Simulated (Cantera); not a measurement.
Standard-state values (1 bar) from the NASA 1993 polynomials, evaluated with Cantera. Values are per mole of reaction as written; species without (g) are pure solids or liquids, kept so even where they would boil at 1 bar. TiO: taken at fixed stoichiometry.

Ti3O5 + 3 H2(g) + N2O(g) → 2 NH3(g) + 3 TiO2, with ΔH° = -548.6 kJ and ΔS° = -205.2 J/K at 300 K.

How far is the shortcut ΔG° ≈ ΔH°(300 K) − T·ΔS°(300 K) from the full temperature-dependent value at 1148, 1198, 1248, 1298, 1348 K?


```
T (K)  shortcut (kJ)  full (kJ)  difference (kJ)  difference in log10 K
-----  -------------  ---------  ---------------  ---------------------
1148          -313.1     -268.2            -44.9                   2.04
1198          -302.8     -254.4            -48.4                   2.11
1248          -292.5     -240.5            -52.0                   2.18
1298          -282.3     -226.7            -55.6                   2.24
1348          -272.0     -212.8            -59.2                   2.30
```
The shortcut ignores the heat-capacity change of the reaction.
